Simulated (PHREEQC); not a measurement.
Part of a PHREEQC output (ion-association model, wateq4f.dat) (species under 1e-09 mol/kgw left out):

```
Initial solution 1.

-----------------------------Solution composition------------------------------

	Elements           Molality       Moles

	N(5)              5.400e-02   5.400e-02
	Na                1.800e-01   1.800e-01
	P                 1.800e-01   1.800e-01
	S(6)              7.000e-03   7.000e-03
	Zn                7.000e-03   7.000e-03

----------------------------Description of solution----------------------------

                                       pH  =   2.447      Charge balance
                                       pe  =   4.000
                        Activity of water  =   0.993
                 Ionic strength (mol/kgw)  =   2.070e-01
                       Mass of water (kg)  =   1.000e+00
                 Total alkalinity (eq/kg)  =  -5.400e-02
                       Temperature (°C)  =  25.00
                  Electrical balance (eq)  =   6.111e-15
 Percent error, 100*(Cat-|An|)/(Cat+|An|)  =   0.00
                               Iterations  =  10
                                  Total H  = 1.114264e+02
                                  Total O  = 5.641622e+01

----------------------------Distribution of species----------------------------

                                               Log       Log       Log    mole V
   Species          Molality    Activity  Molality  Activity     Gamma  cm³/mol

   H+              4.485e-03   3.571e-03    -2.348    -2.447    -0.099      0.00
   H2O             5.551e+01   9.927e-01     1.744    -0.003     0.000     18.07
N(5)          5.400e-02
   NO3-            5.400e-02   3.734e-02    -1.268    -1.428    -0.160     (0)
Na            1.800e-01
   Na+             1.788e-01   1.327e-01    -0.748    -0.877    -0.130     (0)
   NaSO4-          1.174e-03   8.732e-04    -2.930    -3.059    -0.128     (0)
   NaHPO4-         5.896e-07   4.387e-07    -6.229    -6.358    -0.128     (0)
P             1.800e-01
   H2PO4-          1.311e-01   9.754e-02    -0.882    -1.011    -0.128     (0)
   H3PO4           4.889e-02   5.128e-02    -1.311    -1.290     0.021     (0)
   HPO4-2          5.763e-06   1.696e-06    -5.239    -5.771    -0.531     (0)
   NaHPO4-         5.896e-07   4.387e-07    -6.229    -6.358    -0.128     (0)
S(6)          7.000e-03
   SO4-2           4.549e-03   1.313e-03    -2.342    -2.882    -0.540     (0)
   NaSO4-          1.174e-03   8.732e-04    -2.930    -3.059    -0.128     (0)
   HSO4-           6.276e-04   4.560e-04    -3.202    -3.341    -0.139     (0)
   ZnSO4           6.061e-04   6.357e-04    -3.217    -3.197     0.021     (0)
   Zn(SO4)2-2      2.202e-05   6.787e-06    -4.657    -5.168    -0.511     (0)
Zn            7.000e-03
   Zn+2            6.372e-03   2.065e-03    -2.196    -2.685    -0.489     (0)
   ZnSO4           6.061e-04   6.357e-04    -3.217    -3.197     0.021     (0)
   Zn(SO4)2-2      2.202e-05   6.787e-06    -4.657    -5.168    -0.511     (0)

------------------------------Saturation indices-------------------------------

  Phase               SI** log IAP   log K(298 K,   1 atm)

  Bianchite        -3.82     -5.59   -1.76  ZnSO4:6H2O
  Goslarite        -3.63     -5.59   -1.96  ZnSO4:7H2O
  H2(g)           -12.89    -16.04   -3.15  H2
  H2O(g)           -1.51     -0.00    1.51  H2O
  Mirabilite       -3.55     -4.67   -1.11  Na2SO4:10H2O
  O2(g)           -57.41    -60.30   -2.89  O2
  Thenardite       -4.46     -4.64   -0.18  Na2SO4
  Zincite(c)       -8.93      2.21   11.14  ZnO
  Zincosite        -8.58     -5.57    3.01  ZnSO4
  Zn(NO3)2:6H2O    -9.00     -5.56    3.44  Zn(NO3)2:6H2O
  Zn(OH)2-a       -10.25      2.20   12.45  Zn(OH)2
  Zn(OH)2-b        -9.55      2.20   11.75  Zn(OH)2
  Zn(OH)2-c       -10.00      2.20   12.20  Zn(OH)2
  Zn(OH)2-e        -9.30      2.20   11.50  Zn(OH)2
  Zn(OH)2-g        -9.51      2.20   11.71  Zn(OH)2
  Zn2(OH)2SO4     -10.86     -3.36    7.50  Zn2(OH)2SO4
  Zn3(PO4)2:4w     -7.37    -39.41  -32.04  Zn3(PO4)2:4H2O
  Zn3O(SO4)2      -27.95     -8.93   19.02  ZnO:2ZnSO4
  Zn4(OH)6SO4     -27.36      1.04   28.40  Zn4(OH)6SO4
  ZnMetal         -36.44    -10.69   25.76  Zn
  ZnO(a)           -9.10      2.21   11.31  ZnO
  ZnSO4:H2O        -5.00     -5.57   -0.57  ZnSO4:H2O

**For a gas, SI = log10(fugacity). Fugacity = pressure * phi / 1 atm.
  For ideal gases, phi = 1.
```

### Question
What share of the S does its main species hold, and what mean charge does dissolved S carry?

### Answer
SO4-2 holds 65 % of the S; over all its species the charge per S is -1.56.

This is a speciation only: nothing precipitates in the calculation. Complexes and solids missing from the database can't appear. H3PO4, which wateq4f.dat lacks, is added to it with the constant of phreeqc.dat. The database has no phosphate complexes of Zn. Rows of some solids may be left out of the saturation table. The pe isn't typed and stays at its default of 4, so the indices of metals, sulfur and redox gases mean little.
